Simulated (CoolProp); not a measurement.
The fluid at 298.15 K and 0.4 MPa is throttled through a valve to 0.224 MPa with no heat exchange. The same conditions are run with several fluids, on thermodynamics alone (safety and materials aside).

Values from CoolProp's reference Helmholtz-energy equation of state of each fluid (isopentane: Lemmon 2006; benzene: Thol 2012; octamethylcyclotetrasiloxane (D4): Thol 2015; hexamethyldisiloxane (MM): Thol 2016; dodecamethylpentasiloxane (MD3M): Thol 2019).

| fluid | final density (kg/m³) |
|---|---|
| isopentane | 615 |
| benzene | 874 |
| octamethylcyclotetrasiloxane (D4) | 951 |
| hexamethyldisiloxane (MM) | 760 |
| dodecamethylpentasiloxane (MD3M) | 870 |
